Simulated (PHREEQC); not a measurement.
Part of a PHREEQC output (ion-association model, phreeqc.dat) (species under 1e-09 mol/kgw left out):

```
Initial solution 1.

-----------------------------Solution composition------------------------------

	Elements           Molality       Moles

	Cl                3.100e-02   3.100e-02
	Mn(2)             2.000e-03   2.000e-03
	S(6)              2.062e-03   2.062e-03
	Zn                6.200e-05   6.200e-05

----------------------------Description of solution----------------------------

                                       pH  =   1.588      Charge balance
                                       pe  =   4.000
    Specific Conductance (µS/cm,  25°C)  = 11611
                        Density (g/cm³)  =   0.99790
                               Volume (L)  =   1.00355
                        Activity of water  =   0.999
                 Ionic strength (mol/kgw)  =   3.633e-02
                       Mass of water (kg)  =   1.000e+00
                 Total alkalinity (eq/kg)  =  -3.100e-02
                       Temperature (°C)  =  25.00
                  Electrical balance (eq)  =  -2.738e-16
 Percent error, 100*(Cat-|An|)/(Cat+|An|)  =  -0.00
                               Iterations  =   9
                                  Total H  = 1.110434e+02
                                  Total O  = 5.551446e+01

----------------------------Distribution of species----------------------------

                                               Log       Log       Log    mole V
   Species          Molality    Activity  Molality  Activity     Gamma  cm³/mol

   H+              2.980e-02   2.583e-02    -1.526    -1.588    -0.062      0.00
   H2O             5.551e+01   9.989e-01     1.744    -0.000     0.000     18.07
Cl            3.100e-02
   Cl-             3.088e-02   2.577e-02    -1.510    -1.589    -0.079     18.22
   MnCl+           1.178e-04   9.933e-05    -3.929    -4.003    -0.074     -2.98
   ZnCl+           2.385e-06   1.994e-06    -5.623    -5.700    -0.078    -13.91
   MnCl2           1.108e-06   1.117e-06    -5.955    -5.952     0.004     85.89
   ZnCl2           5.335e-08   5.380e-08    -7.273    -7.269     0.004    102.03
   MnCl3-          9.402e-09   7.928e-09    -8.027    -8.101    -0.074     43.59
   ZnCl3-          1.860e-09   1.555e-09    -8.730    -8.808    -0.078     16.86
Mn(2)         2.000e-03
   Mn+2            1.814e-03   9.463e-04    -2.741    -3.024    -0.283    -18.97
   MnCl+           1.178e-04   9.933e-05    -3.929    -4.003    -0.074     -2.98
   MnSO4           6.682e-05   6.738e-05    -4.175    -4.171     0.004     22.54
   MnCl2           1.108e-06   1.117e-06    -5.955    -5.952     0.004     85.89
   MnCl3-          9.402e-09   7.928e-09    -8.027    -8.101    -0.074     43.59
S(6)          2.062e-03
   HSO4-           1.198e-03   1.005e-03    -2.922    -2.998    -0.076     40.42
   SO4-2           7.945e-04   4.004e-04    -3.100    -3.397    -0.298     15.11
   MnSO4           6.682e-05   6.738e-05    -4.175    -4.171     0.004     22.54
   ZnSO4           2.677e-06   2.699e-06    -5.572    -5.569     0.004     21.71
   Zn(SO4)2-2      1.770e-08   8.784e-09    -7.752    -8.056    -0.304    -12.27
Zn            6.200e-05
   Zn+2            5.687e-05   2.875e-05    -4.245    -4.541    -0.296    -24.92
   ZnSO4           2.677e-06   2.699e-06    -5.572    -5.569     0.004     21.71
   ZnCl+           2.385e-06   1.994e-06    -5.623    -5.700    -0.078    -13.91
   ZnCl2           5.335e-08   5.380e-08    -7.273    -7.269     0.004    102.03
   Zn(SO4)2-2      1.770e-08   8.784e-09    -7.752    -8.056    -0.304    -12.27
   ZnCl3-          1.860e-09   1.555e-09    -8.730    -8.808    -0.078     16.86

------------------------------Saturation indices-------------------------------

  Phase               SI** log IAP   log K(298 K,   1 atm)

  H2(g)           -11.22    -14.33   -3.10  H2
  H2O(g)           -1.50     -0.00    1.50  H2O
  Hausmannite     -49.40     11.63   61.03  Mn3O4
  Manganite       -19.60      5.74   25.34  MnOOH
  O2(g)           -60.84    -63.73   -2.89  O2
  Pyrochroite     -15.05      0.15   15.20  Mn(OH)2
  Pyrolusite      -30.05     11.33   41.38  MnO2:H2O
  Zn(OH)2(e)      -12.87     -1.37   11.50  Zn(OH)2

**For a gas, SI = log10(fugacity). Fugacity = pressure * phi / 1 atm.
  For ideal gases, phi = 1.
```

What share of the Mn does its main species hold, and what mean charge does dissolved Mn carry?

Mn+2 holds 91 % of the Mn; over all its species the charge per Mn is 1.87.

Precipitation was switched off in this run. Rows of some solids may be left out of the saturation table. The pe isn't typed and stays at its default of 4, so the indices of metals, sulfur and redox gases mean little.
